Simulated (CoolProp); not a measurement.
A single-stage vapour-compression cycle with the fluid: evaporating at 280.15 K (dew point), condensing at 325.15 K (bubble point), superheat 5 K, subcooling 2 K, compressor efficiency 0.6, no pressure losses. The same conditions are run with several fluids, on thermodynamics alone (safety and materials aside).

The numbers come from the reference Helmholtz-energy equation of state of each fluid (acetone: Lemmon 2006; R142b: Lemmon 2006; trans-2-butene: Lemmon 2005; cis-2-butene: Lemmon 2005; R1234yf: Lemmon 2022; R152A: Outcalt 1996) in CoolProp.

| fluid | cooling COP | pressure ratio | discharge temperature (K) | refrigerating effect (kJ/kg) | volumetric capacity (kJ/m³) |
|---|---|---|---|---|---|
| acetone | 3.33 | 6.60 | 386.6 | 466 | 154 |
| R142b | ? | ? | ? | 161 | 1350 |
| trans-2-butene | 3.16 | ? | ? | 306 | 966 |
| cis-2-butene | 3.19 | 4.11 | 356.2 | 321 | ? |
| R1234yf | 2.75 | 3.43 | 339.0 | 103 | 2210 |
| R152A | 3.05 | 3.67 | 363.9 | 227 | 2340 |

Complete the blanks.


- R142b, cooling COP: 3.11
- R142b, pressure ratio: 3.85
- R142b, discharge temperature (K): 352.2
- trans-2-butene, pressure ratio: 3.99
- trans-2-butene, discharge temperature (K): 350.2
- cis-2-butene, volumetric capacity (kJ/m³): 908
